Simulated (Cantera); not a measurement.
A Cantera script and what it prints.

```python
import numpy as np
import cantera as ct

gas_names = """
    C CN CO CO2 C2 CCN CNC C2N2 C2O C3 C3O2 C4 C4N2 C5 N NCO NO NO2 NO3 N2 N2O O O2 O3 Si SiC SiC2 SiN
    SiO SiO2 Si2 Si2C Si2N Si3
""".split()
cond_names = """
    C(gr) Si(cr) Si(L) SiC(b) SiO2(Lqz) SiO2(hqz) SiO2(L) Si2N2O(s) Si3N4(a)
""".split()


# ... load() reads the species with a 1 bar reference pressure and builds the phases ...
atoms = {
    'SiC': {'Si': 1, 'C': 1},
    'O2': {'O': 2},
    'N2': {'N': 2},
}
top_T = {'C(gr)': 4500, 'SiC(b)': 3050, 'Si2N2O(s)': 2100, 'Si3N4(a)': 2400}  # K; cautious upper limits of use, not melting points


# ... equilibrate(T, P, feed) seeds the gas with the atoms and calls Mixture.equilibrate('TP', solver="vcs", rtol=1e-11, max_steps=5000) ...
results = []
feed = {'SiC': 1, 'O2': 0.024, 'N2': 29}  # mol
for P in [0.1, 0.5, 2.5, 13, 63, 320, 1600, 7900, 40000, 200000, 1000000]:
    for T in [973, 998, 1023, 1048, 1073, 1098, 1123, 1148, 1173, 1198, 1223, 1248, 1273, 1298]:
        mix = equilibrate(T, P, feed)
        results.append((T, P, feed, dict(zip(mix.species_names, mix.species_moles))))

for T, P, feed, n in results:
    print(f"{T:7g} {P:10.4g}  " + (" + ".join(c for c in cond_names if n.get(c, 0) > 1e-12) or "gas only"))
```

Output:

```
    973        0.1  C(gr) + Si2N2O(s) + Si3N4(a)
    998        0.1  C(gr) + SiC(b) + Si2N2O(s)
   1023        0.1  C(gr) + SiC(b) + Si2N2O(s)
   1048        0.1  C(gr) + SiC(b) + Si2N2O(s)
   1073        0.1  SiC(b) + Si2N2O(s)
   1098        0.1  SiC(b) + Si2N2O(s)
   1123        0.1  SiC(b) + Si2N2O(s)
   1148        0.1  SiC(b) + Si2N2O(s)
   1173        0.1  SiC(b) + Si2N2O(s)
   1198        0.1  SiC(b) + Si2N2O(s)
   1223        0.1  SiC(b) + Si2N2O(s)
   1248        0.1  SiC(b) + Si2N2O(s)
   1273        0.1  SiC(b)
   1298        0.1  SiC(b)
    973        0.5  C(gr) + Si2N2O(s) + Si3N4(a)
    998        0.5  C(gr) + Si2N2O(s) + Si3N4(a)
   1023        0.5  C(gr) + Si2N2O(s) + Si3N4(a)
   1048        0.5  C(gr) + SiC(b) + Si2N2O(s)
   1073        0.5  C(gr) + SiC(b) + Si2N2O(s)
   1098        0.5  C(gr) + SiC(b) + Si2N2O(s)
   1123        0.5  SiC(b) + Si2N2O(s)
   1148        0.5  SiC(b) + Si2N2O(s)
   1173        0.5  SiC(b) + Si2N2O(s)
   1198        0.5  SiC(b) + Si2N2O(s)
   1223        0.5  SiC(b) + Si2N2O(s)
   1248        0.5  SiC(b) + Si2N2O(s)
   1273        0.5  SiC(b) + Si2N2O(s)
   1298        0.5  SiC(b) + Si2N2O(s)
    973        2.5  C(gr) + Si2N2O(s) + Si3N4(a)
    998        2.5  C(gr) + Si2N2O(s) + Si3N4(a)
   1023        2.5  C(gr) + Si2N2O(s) + Si3N4(a)
   1048        2.5  C(gr) + Si2N2O(s) + Si3N4(a)
   1073        2.5  C(gr) + Si2N2O(s) + Si3N4(a)
   1098        2.5  C(gr) + SiC(b) + Si2N2O(s)
   1123        2.5  C(gr) + SiC(b) + Si2N2O(s)
   1148        2.5  C(gr) + SiC(b) + Si2N2O(s)
   1173        2.5  SiC(b) + Si2N2O(s)
   1198        2.5  SiC(b) + Si2N2O(s)
   1223        2.5  SiC(b) + Si2N2O(s)
   1248        2.5  SiC(b) + Si2N2O(s)
   1273        2.5  SiC(b) + Si2N2O(s)
   1298        2.5  SiC(b) + Si2N2O(s)
    973         13  C(gr) + Si2N2O(s) + Si3N4(a)
    998         13  C(gr) + Si2N2O(s) + Si3N4(a)
   1023         13  C(gr) + Si2N2O(s) + Si3N4(a)
   1048         13  C(gr) + Si2N2O(s) + Si3N4(a)
   1073         13  C(gr) + Si2N2O(s) + Si3N4(a)
   1098         13  C(gr) + Si2N2O(s) + Si3N4(a)
   1123         13  C(gr) + Si2N2O(s) + Si3N4(a)
   1148         13  C(gr) + Si2N2O(s) + Si3N4(a)
   1173         13  C(gr) + SiC(b) + Si2N2O(s)
   1198         13  C(gr) + SiC(b) + Si2N2O(s)
   1223         13  C(gr) + SiC(b) + Si2N2O(s)
   1248         13  SiC(b) + Si2N2O(s)
   1273         13  SiC(b) + Si2N2O(s)
   1298         13  SiC(b) + Si2N2O(s)
    973         63  C(gr) + Si2N2O(s) + Si3N4(a)
    998         63  C(gr) + Si2N2O(s) + Si3N4(a)
   1023         63  C(gr) + Si2N2O(s) + Si3N4(a)
   1048         63  C(gr) + Si2N2O(s) + Si3N4(a)
   1073         63  C(gr) + Si2N2O(s) + Si3N4(a)
   1098         63  C(gr) + Si2N2O(s) + Si3N4(a)
   1123         63  C(gr) + Si2N2O(s) + Si3N4(a)
   1148         63  C(gr) + Si2N2O(s) + Si3N4(a)
   1173         63  C(gr) + Si2N2O(s) + Si3N4(a)
   1198         63  C(gr) + Si2N2O(s) + Si3N4(a)
   1223         63  C(gr) + SiC(b) + Si2N2O(s)
   1248         63  C(gr) + SiC(b) + Si2N2O(s)
   1273         63  C(gr) + SiC(b) + Si2N2O(s)
   1298         63  SiC(b) + Si2N2O(s)
    973        320  C(gr) + Si2N2O(s) + Si3N4(a)
    998        320  C(gr) + Si2N2O(s) + Si3N4(a)
   1023        320  C(gr) + Si2N2O(s) + Si3N4(a)
   1048        320  C(gr) + Si2N2O(s) + Si3N4(a)
   1073        320  C(gr) + Si2N2O(s) + Si3N4(a)
   1098        320  C(gr) + Si2N2O(s) + Si3N4(a)
   1123        320  C(gr) + Si2N2O(s) + Si3N4(a)
   1148        320  C(gr) + Si2N2O(s) + Si3N4(a)
   1173        320  C(gr) + Si2N2O(s) + Si3N4(a)
   1198        320  C(gr) + Si2N2O(s) + Si3N4(a)
   1223        320  C(gr) + Si2N2O(s) + Si3N4(a)
   1248        320  C(gr) + Si2N2O(s) + Si3N4(a)
   1273        320  C(gr) + Si2N2O(s) + Si3N4(a)
   1298        320  C(gr) + Si2N2O(s) + Si3N4(a)
    973       1600  C(gr) + Si2N2O(s) + Si3N4(a)
    998       1600  C(gr) + Si2N2O(s) + Si3N4(a)
   1023       1600  C(gr) + Si2N2O(s) + Si3N4(a)
   1048       1600  C(gr) + Si2N2O(s) + Si3N4(a)
   1073       1600  C(gr) + Si2N2O(s) + Si3N4(a)
   1098       1600  C(gr) + Si2N2O(s) + Si3N4(a)
   1123       1600  C(gr) + Si2N2O(s) + Si3N4(a)
   1148       1600  C(gr) + Si2N2O(s) + Si3N4(a)
   1173       1600  C(gr) + Si2N2O(s) + Si3N4(a)
   1198       1600  C(gr) + Si2N2O(s) + Si3N4(a)
   1223       1600  C(gr) + Si2N2O(s) + Si3N4(a)
   1248       1600  C(gr) + Si2N2O(s) + Si3N4(a)
   1273       1600  C(gr) + Si2N2O(s) + Si3N4(a)
   1298       1600  C(gr) + Si2N2O(s) + Si3N4(a)
    973       7900  C(gr) + Si2N2O(s) + Si3N4(a)
    998       7900  C(gr) + Si2N2O(s) + Si3N4(a)
   1023       7900  C(gr) + Si2N2O(s) + Si3N4(a)
   1048       7900  C(gr) + Si2N2O(s) + Si3N4(a)
   1073       7900  C(gr) + Si2N2O(s) + Si3N4(a)
   1098       7900  C(gr) + Si2N2O(s) + Si3N4(a)
   1123       7900  C(gr) + Si2N2O(s) + Si3N4(a)
   1148       7900  C(gr) + Si2N2O(s) + Si3N4(a)
   1173       7900  C(gr) + Si2N2O(s) + Si3N4(a)
   1198       7900  C(gr) + Si2N2O(s) + Si3N4(a)
   1223       7900  C(gr) + Si2N2O(s) + Si3N4(a)
   1248       7900  C(gr) + Si2N2O(s) + Si3N4(a)
   1273       7900  C(gr) + Si2N2O(s) + Si3N4(a)
   1298       7900  C(gr) + Si2N2O(s) + Si3N4(a)
    973      4e+04  C(gr) + Si2N2O(s) + Si3N4(a)
    998      4e+04  C(gr) + Si2N2O(s) + Si3N4(a)
   1023      4e+04  C(gr) + Si2N2O(s) + Si3N4(a)
   1048      4e+04  C(gr) + Si2N2O(s) + Si3N4(a)
   1073      4e+04  C(gr) + Si2N2O(s) + Si3N4(a)
   1098      4e+04  C(gr) + Si2N2O(s) + Si3N4(a)
   1123      4e+04  C(gr) + Si2N2O(s) + Si3N4(a)
   1148      4e+04  C(gr) + Si2N2O(s) + Si3N4(a)
   1173      4e+04  C(gr) + Si2N2O(s) + Si3N4(a)
   1198      4e+04  C(gr) + Si2N2O(s) + Si3N4(a)
   1223      4e+04  C(gr) + Si2N2O(s) + Si3N4(a)
   1248      4e+04  C(gr) + Si2N2O(s) + Si3N4(a)
   1273      4e+04  C(gr) + Si2N2O(s) + Si3N4(a)
   1298      4e+04  C(gr) + Si2N2O(s) + Si3N4(a)
    973      2e+05  C(gr) + Si2N2O(s) + Si3N4(a)
    998      2e+05  C(gr) + Si2N2O(s) + Si3N4(a)
   1023      2e+05  C(gr) + Si2N2O(s) + Si3N4(a)
   1048      2e+05  C(gr) + Si2N2O(s) + Si3N4(a)
   1073      2e+05  C(gr) + Si2N2O(s) + Si3N4(a)
   1098      2e+05  C(gr) + Si2N2O(s) + Si3N4(a)
   1123      2e+05  C(gr) + Si2N2O(s) + Si3N4(a)
   1148      2e+05  C(gr) + Si2N2O(s) + Si3N4(a)
   1173      2e+05  C(gr) + Si2N2O(s) + Si3N4(a)
   1198      2e+05  C(gr) + Si2N2O(s) + Si3N4(a)
   1223      2e+05  C(gr) + Si2N2O(s) + Si3N4(a)
   1248      2e+05  C(gr) + Si2N2O(s) + Si3N4(a)
   1273      2e+05  C(gr) + Si2N2O(s) + Si3N4(a)
   1298      2e+05  C(gr) + Si2N2O(s) + Si3N4(a)
    973      1e+06  C(gr) + Si2N2O(s) + Si3N4(a)
    998      1e+06  C(gr) + Si2N2O(s) + Si3N4(a)
   1023      1e+06  C(gr) + Si2N2O(s) + Si3N4(a)
   1048      1e+06  C(gr) + Si2N2O(s) + Si3N4(a)
   1073      1e+06  C(gr) + Si2N2O(s) + Si3N4(a)
   1098      1e+06  C(gr) + Si2N2O(s) + Si3N4(a)
   1123      1e+06  C(gr) + Si2N2O(s) + Si3N4(a)
   1148      1e+06  C(gr) + Si2N2O(s) + Si3N4(a)
   1173      1e+06  C(gr) + Si2N2O(s) + Si3N4(a)
   1198      1e+06  C(gr) + Si2N2O(s) + Si3N4(a)
   1223      1e+06  C(gr) + Si2N2O(s) + Si3N4(a)
   1248      1e+06  C(gr) + Si2N2O(s) + Si3N4(a)
   1273      1e+06  C(gr) + Si2N2O(s) + Si3N4(a)
   1298      1e+06  C(gr) + Si2N2O(s) + Si3N4(a)
```

Equilibrium computed with Cantera from the NASA thermochemical tables; the gas is ideal and each condensed phase is pure. N2 is the only nitrogen source here; it is nearly inert below about 1500 K, so the nitride shown seldom forms there in practice. Mutual solubility and eutectic melting of coexisting phases are not modelled.
